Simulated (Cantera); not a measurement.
**CH3SiH3 + C3H8 + H2 (silicon carbide growth)**

Charge: 1 mol CH3SiH3, 0.011 mol C3H8, a varied amount of H2, at 10.0 mbar.

Cantera equilibrium calculation (NASA polynomials, part measured and part estimated; ideal gas, pure solids and liquids). Candidate condensed phases: C, C6H6, C7H8, C8H18, Si, SiC; 87 gas species. The feed counts by its element totals alone. The numbers say what is thermodynamically allowed, not how fast it happens.

Stable condensed phases:

```
T in K \ n(H2) in mol
         5.3   9  15  26  44  74 120 210 360 600
   1800    A   A   A   A   A   A   B   B   B   B
   1775    A   A   A   A   A   A   B   B   B   B
   1750    A   A   A   A   A   A   A   B   B   B
   1725    A   A   A   A   A   A   A   B   B   B
   1700    A   A   A   A   A   A   A   B   B   B
   1675    A   A   A   A   A   A   A   A   B   B
   1650    A   A   A   A   A   A   A   A   B   B
   1625    A   A   A   A   A   A   A   A   A   B
   1600    A   A   A   A   A   A   A   A   A   B
   1575    A   A   A   A   A   A   A   A   A   B
   1550    A   A   A   A   A   A   A   A   A   A
   1525    A   A   A   A   A   A   A   A   A   A
   1500    A   A   A   A   A   A   A   A   A   A
```

A: C + SiC; B: SiC.
